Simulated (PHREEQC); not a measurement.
Solution (30 °C): 0.02 mol CaCl2 and 0.015 mol Na2B4O7 per kg of water. Closed to the air; pH follows from the charge balance.

Model: Pitzer model, pitzer.dat, run in PHREEQC.

Task: Give the saturation index SI = log(IAP/K) of Borax (Na2(B4O5(OH)4):8H2O), Boric_acid,s (B(OH)3), Halite (NaCl), NaBO2:4H2O (NaBO2:4H2O), before anything precipitates. Which could form?

Result: Borax -3.89; Boric_acid,s -1.53; Halite -4.72; NaBO2:4H2O -3.73. All of them are undersaturated. (pH 9.03.)
